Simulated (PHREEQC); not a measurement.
A made-up water analysis in mg/kgw, 25 °C, pH 6.36:

```csv
constituent,mg/kgw
Na,1190
K,0.088
Ca,461
Mg,415
Cl,3360
S(6) as SO4,599
Alkalinity as HCO3,1.39
B,0.409
Li,0.642
Sr,7.5
```

Valence states are taken as typed.

Computed with PHREEQC (Pitzer model, pitzer.dat).

```tsv
quantity	before	after
HCO3- (mol/kgw)	2.32e-5	2.10e-5
CO2 (mol/kgw)	1.72e-5	1.55e-6
B(OH)4- (mol/kgw)	7.55e-8	7.38e-7
HSO4- (mol/kgw)	7.21e-8	7.21e-9
MgOH+ (mol/kgw)	2.42e-8	2.42e-7
CaB(OH)4+ (mol/kgw)	1.13e-8	1.10e-7
SI of Gypsum (CaSO4:2H2O)	-0.71	-0.71
SI of Celestite (SrSO4)	-0.77	-0.77
```

### Question
What was changed between the two runs?
A. Alkalinity from 1.39 to 2.78 mg/kgw
B. Mg from 415 to 1240 mg/kgw
C. pH from 6.36 to 7.36 at the same alkalinity
D. pH from 6.36 to 6.86 at the same alkalinity

### Answer
C, pH from 6.36 to 7.36 at the same alkalinity

This is a speciation only: nothing precipitates in the calculation.
